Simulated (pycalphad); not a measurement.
Source of the numbers: pycalphad with the COST 507 light-alloy database (1999); pressure 1 atm. The data set is of 1999 and partly superseded. The system is extrapolated from its subsystems; higher-order compounds may be missing. Amounts are mole fractions of atoms. Diffusion is slow at the low end, where real alloys seldom reach equilibrium.

Question: Give the equilibrium state of Ti-1.394Si-8.835Mn (wt.%) at 1100 K.

Answer: 
```
T = 1100.00 K, P = 101325 Pa, N = 1 mol of atoms
G = -58364 J/mol, H = 22445 J/mol, S = 73.46 J/(mol K)  (SER reference)
chemical potentials (J/mol): Ti -52176, Si -229656, Mn -77651
phase             fraction      x(Ti)      x(Si)      x(Mn)
BCC_A2              0.9598     0.9053     0.0143     0.0803
SITI3               0.0402     0.7500     0.2500       none
```

Question: Give the equilibrium state of Ti-1.394Si-8.835Mn (wt.%) at 800 K.

Answer: hcp, fraction 0.767, with 0.22 Si, 0.38 Mn wt.%; ALPHA_TIMN, fraction 0.149, with no Si, 53.4 Mn wt.%; SITI3, fraction 0.084, with 16.4 Si, no Mn wt.%.

Database names, with the compositions (at.%) that they take in these runs: SITI3: Ti 75 Si 25; ALPHA_TIMN: Ti 50 Mn 50. BCC_A2 is bcc. An entry "none" or "no" means that the model of the phase leaves that element out.
